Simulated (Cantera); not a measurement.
Input: 1 mol SrF2, 1.4 mol HF, 0.15 mol N2, 0.71 mol H2O, at 0.133 bar.

Equilibrium computed with Cantera from the NASA thermochemical tables; the gas is ideal and each condensed phase is pure. Candidate condensed phases: H2O, Sr, SrF2, SrO, Sr(OH)2; 46 gas species. Kinetics and transport are ignored.

x: gas mole fraction; n: condensed amount in mol.

```tsv
T (K)	x HF	x H2O	x N2	x SrF2	x H2	x O2	n SrF2(s)	n SrF2(l)
1525	0.619	0.314	0.0664	2.38e-5	0.000227	9.89e-5	1.000	0
1550	0.619	0.314	0.0664	4.00e-5	0.000281	0.000122	1.000	0
1575	0.619	0.314	0.0663	6.58e-5	0.000346	0.000149	1.000	0
1600	0.619	0.314	0.0663	___	___	___	1.000	0
1625	0.619	0.313	0.0663	0.000169	0.000514	0.000219	1.000	0
1650	0.619	0.313	0.0663	0.000264	0.000620	0.000263	0.999	0
1675	0.619	0.313	0.0663	0.000406	0.000745	0.000315	0.999	0
1700	0.619	0.313	0.0663	0.000617	0.000890	0.000374	0.999	0
1725	0.619	0.312	0.0662	___	___	___	0.998	0
1750	0.618	0.312	0.0662	0.00136	0.00125	0.000520	0.997	0
1775	0.618	0.312	0.0662	0.00193	0.00147	0.000609	0	0.996
1800	0.617	0.311	0.0661	0.00271	0.00172	0.000710	0	0.994
1825	0.616	0.310	0.0660	0.00376	0.00201	0.000823	0	0.991
```

Task: Fill in the missing entries.

Result: 
- 1600, x SrF2: 0.000106
- 1600, x H2: 0.000423
- 1600, x O2: 0.000181
- 1725, x SrF2: 0.000922
- 1725, x H2: 0.00106
- 1725, x O2: 0.000442
